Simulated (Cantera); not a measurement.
A perfectly stirred reactor is fed with CH4 : O2 : N2 = 1 : 2.63 : 9.89 (molar parts), equivalence ratio 0.76, at 1600000 Pa; it is adiabatic with a 400 K inlet, and is followed from long to short residence time, starting on the burning branch (τ in s: 0.035, 0.017, 0.0084, 0.0041, 0.002, 0.001, 0.0005, 0.00025, 0.00012, 6e-05, 2.9e-05, 1.5e-05).

Computed with Cantera and GRI-Mech 3.0 (53 species, 325 reactions). The pressure lies above the range GRI-Mech 3.0 was tuned for (to about 10 atm).

Problem. Predict: blow-out, bracketed by the residence times tried; x(CH4) at τ = 35.0 ms; x(O2) at τ = 35.0 ms; x(H2) at τ = 35.0 ms; x(CH2O) at τ = 35.0 ms; x(H2O2) at τ = 35.0 ms; x(CH4) at τ = 0.500 ms; x(O2) at τ = 0.500 ms; x(H2) at τ = 0.500 ms; x(CH2O) at τ = 0.500 ms; x(H2O2) at τ = 0.500 ms.

Solution. blow-out, bracketed by the residence times tried: burning at 60.0 µs, out at 29.0 µs
x(CH4) at τ = 35.0 ms: 3.13e-6
x(O2) at τ = 35.0 ms: 0.0464
x(H2) at τ = 35.0 ms: 6.77e-5
x(CH2O) at τ = 35.0 ms: 3.98e-7
x(H2O2) at τ = 35.0 ms: 2.65e-7
x(CH4) at τ = 0.500 ms: 0.000110
x(O2) at τ = 0.500 ms: 0.0478
x(H2) at τ = 0.500 ms: 0.000430
x(CH2O) at τ = 0.500 ms: 1.55e-5
x(H2O2) at τ = 0.500 ms: 7.10e-7
